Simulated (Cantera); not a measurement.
A perfectly stirred reactor is fed with C2H4 : O2 : N2 = 1 : 2 : 16.2 (molar parts), equivalence ratio 1.5, at 42000 Pa; it is adiabatic with a 775 K inlet, and is followed from long to short residence time, starting on the burning branch (τ in s: 0.046, 0.018, 0.0068, 0.0027, 0.001, 0.0004, 0.00015, 6e-05, 2.3e-05, 9e-06, 3.5e-06).

Computed with Cantera and GRI-Mech 3.0 (53 species, 325 reactions). GRI-Mech 3.0 was tuned for natural gas; its chemistry of ethylene as a main component is partial and can be far from experiment.

x: mole fraction; the columns are a selection and need not sum to one.

```csv
τ (s),T (K),x C2H4,x O2,x HCO,x N2O,x C2H,x C2H2,x NO
0.046,1836,1.22e-5,0.000173,1.89e-7,…,2.06e-7,0.000177,0.000103
0.018,1828,2.59e-5,0.000335,3.81e-7,…,4.08e-7,0.000295,0.000103
0.0068,1818,6.06e-5,0.000701,8.51e-7,…,8.37e-7,0.000535,0.000101
0.0027,1804,0.000142,0.00149,1.96e-6,4.52e-8,1.55e-6,0.000922,9.43e-5
0.0010,1773,0.000380,0.00358,5.31e-6,4.77e-8,2.55e-6,0.00151,7.66e-5
0.00040,1697,0.00116,0.00940,1.56e-5,…,2.96e-6,0.00232,3.94e-5
0.00015,775,0.0521,0.104,<1e-12,<1e-12,<1e-12,<1e-12,<1e-12
6.0e-5,775,0.0521,0.104,<1e-12,<1e-12,<1e-12,<1e-12,<1e-12
2.3e-5,775,0.0521,0.104,<1e-12,<1e-12,<1e-12,<1e-12,<1e-12
9.0e-6,775,0.0521,0.104,<1e-12,<1e-12,<1e-12,<1e-12,<1e-12
3.5e-6,775,0.0521,0.104,<1e-12,<1e-12,<1e-12,<1e-12,<1e-12
```

**Question.** What belongs in the gaps?

**Answer.** 
- 0.046, x N2O: 1.51e-8
- 0.018, x N2O: 2.26e-8
- 0.0068, x N2O: 3.40e-8
- 0.00040, x N2O: 2.87e-8
